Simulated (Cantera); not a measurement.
A closed system holds: 1 mol SiC, 0.019 mol N2, held at 1825 °C and 73.0 Pa.

These are equilibrium values from Cantera (NASA tables, ideal gas, pure condensed phases), not measurements of a reactor. Candidate condensed phases: C, Si, SiC, Si3N4; 20 gas species. The tables' values for SiN are old estimates; treat these amounts as uncertain. The numbers say what is thermodynamically allowed, not how fast it happens.

Base state: N2 0.984, Si 0.0139, SiC2 0.000888, Si2C 0.000564, SiN 7.75e-5, CN 7.03e-5, Si2 1.40e-5 (mole fractions); condensed: C(graphite) + SiC(s).

What changes in the equilibrium state with this change: 0.15 mol H2O added?


| species | before | after |
|---|---|---|
| H2 | 0 | 0.369 |
| CO | 0 | 0.255 |
| SiO | 0 | 0.150 |
| N2 | 0.984 | 0.0510 |
| H | 0 | 0.0693 |
| Si | 0.0139 | 0.0989 |
| SiH | 0 | 0.000885 |
| HCN | 0 | 0.000410 |
| SiH2 | 0 | 3.69e-5 |
| HNC | 0 | 2.76e-5 |
| C2H2 (acetylene) | 0 | 1.04e-5 |
| C(graphite), mol | 0.000262 | 0 |
| SiC(s), mol | 1.000 | 0.904 |
Gases not in the tables: Si2H6 and higher silanes. Further candidate phases: C6H6, C7H8, C8H18, H2O, SiO2, Si2N2O.

What changes in the equilibrium state with this change: 0.21 mol CO2 added?


| species | before | after |
|---|---|---|
| CO | 0 | 0.702 |
| SiO | 0 | 0.187 |
| Si | 0.0139 | 0.0667 |
| N2 | 0.984 | 0.0402 |
| Si3 | 2.21e-7 | 2.45e-5 |
| CN | 7.03e-5 | 2.96e-6 |
| Si2 | 1.40e-5 | 0.000322 |
| SiC2 | 0.000888 | 0.000185 |
| Si2C | 0.000564 | 0.00271 |
| C(graphite), mol | 0.000262 | 0 |
| SiC(s), mol | 1.000 | 0.877 |
Further candidate phases: SiO2, Si2N2O.
